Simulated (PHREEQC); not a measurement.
Part of a PHREEQC output (Pitzer model, pitzer.dat) (species under 1e-09 mol/kgw left out):

```
Initial solution 1.

-----------------------------Solution composition------------------------------

	Elements           Molality       Moles

	Ca                2.680e-03   2.680e-03
	Cl                2.820e-02   2.820e-02
	K                 1.310e-03   1.310e-03
	Mg                2.320e-02   2.320e-02
	Na                7.000e-02   7.000e-02
	S(6)              5.060e-02   5.060e-02

----------------------------Description of solution----------------------------

                                       pH  =   3.840
                                       pe  =   4.000
    Specific Conductance (µS/cm,  75°C)  = 25702
                        Density (g/cm³)  =   0.98199
                               Volume (L)  =   1.02668
                        Activity of water  =   0.998
                 Ionic strength (mol/kgw)  =   2.016e-01
                       Mass of water (kg)  =   1.000e+00
                 Total alkalinity (eq/kg)  =  -1.031e-03
                       Temperature (°C)  =  75.00
                  Electrical balance (eq)  =  -5.299e-03
 Percent error, 100*(Cat-|An|)/(Cat+|An|)  =  -2.10
                               Iterations  =   9
                         Gamma iterations  =   3
                      Osmotic coefficient  =   0.77336
                         Density of water  =   0.97484
                                  Total H  = 1.110135e+02
                                  Total O  = 5.570862e+01

----------------------------Distribution of species----------------------------

                                                    MacInnes  MacInnes
                                MacInnes       Log       Log       Log    mole V
   Species          Molality    Activity  Molality  Activity     Gamma  cm³/mol

   H+              2.134e-04   1.445e-04    -3.671    -3.840    -0.169      0.00
   OH-             2.200e-09   1.416e-09    -8.658    -8.849    -0.191     -3.58
   H2O             5.551e+01   9.975e-01     1.744    -0.001     0.000     18.48
Ca            2.680e-03
   Ca+2            2.680e-03   3.989e-04    -2.572    -3.399    -0.827    -17.31
Cl            2.820e-02
   Cl-             2.820e-02   1.974e-02    -1.550    -1.705    -0.155     18.18
K             1.310e-03
   K+              1.310e-03   9.281e-04    -2.883    -3.032    -0.150     10.33
Mg            2.320e-02
   Mg+2            2.320e-02   4.313e-03    -1.635    -2.365    -0.731    -22.50
   MgOH+           2.824e-09   1.940e-09    -8.549    -8.712    -0.163     (0)
Na            7.000e-02
   Na+             7.000e-02   5.053e-02    -1.155    -1.296    -0.142      0.51
S(6)          5.060e-02
   SO4-2           4.978e-02   9.330e-03    -1.303    -2.030    -0.727     16.87
   HSO4-           8.176e-04   5.721e-04    -3.087    -3.243    -0.155     41.94

------------------------------Saturation indices-------------------------------

  Phase               SI** log IAP   log K(348 K,   1 atm)

  Arcanite         -6.59     -8.09   -1.50  K2SO4
  Bischofite       -9.76     -5.78    3.98  MgCl2:6H2O
  Brucite          -9.69    -20.06  -10.37  Mg(OH)2
  Carnallite      -14.88    -10.52    4.36  KMgCl3:6H2O
  Epsomite         -2.81     -4.40   -1.59  MgSO4:7H2O
  Glaserite       -11.28    -14.45   -3.17  NaK3(SO4)2
  Glauberite       -3.94    -10.05   -6.11  Na2Ca(SO4)2
  Goergeyite       -6.28    -35.24  -28.96  K2Ca5(SO4)6H2O
  Gypsum           -0.64     -5.43   -4.79  CaSO4:2H2O
  H2O(g)           -0.42     -0.00    0.42  H2O
  Halite           -4.62     -3.00    1.61  NaCl
  Hexahydrite      -2.69     -4.40   -1.71  MgSO4:6H2O
  Kainite          -8.94     -9.14   -0.19  KMgClSO4:3H2O
  Kieserite        -3.02     -4.40   -1.38  MgSO4:H2O
  Leonhardite      -3.51     -4.40   -0.89  MgSO4:4H2O
  Leonite          -8.52    -12.49   -3.98  K2Mg(SO4)2:4H2O
  MgCl2_2H2O      -16.77     -5.78   10.99  MgCl2:2H2O
  MgCl2_4H2O      -11.75     -5.78    5.97  MgCl2:4H2O
  Mirabilite       -4.78     -4.63    0.14  Na2SO4:10H2O
  Misenite        -50.70    -61.51  -10.81  K8H6(SO4)7
  Pentahydrite     -3.12     -4.40   -1.28  MgSO4:5H2O
  Polyhalite       -9.61    -23.35  -13.74  K2MgCa2(SO4)4:2H2O
  Portlandite     -15.91    -21.10   -5.19  Ca(OH)2
  Schoenite        -8.17    -12.50   -4.33  K2Mg(SO4)2:6H2O
  Sylvite          -5.99     -4.74    1.25  KCl
  Syngenite        -6.27    -13.53   -7.25  K2Ca(SO4)2:H2O
  Thenardite       -4.06     -4.62   -0.56  Na2SO4

**For a gas, SI = log10(fugacity). Fugacity = pressure * phi / 1 atm.
  For ideal gases, phi = 1.
```

Question: What share of the S does its main species hold, and what mean charge does dissolved S carry?

Answer: SO4-2 holds 98 % of the S; over all its species the charge per S is -1.98.

No solid was allowed to form. At this temperature some constants are extrapolated from 25 °C, and those without enthalpy data are left unchanged. Rows of some solids may be left out of the saturation table. The pe isn't typed and stays at its default of 4, so the indices of metals, sulfur and redox gases mean little. Solids whose constants lack an enthalpy keep their 25 °C log K in the table.
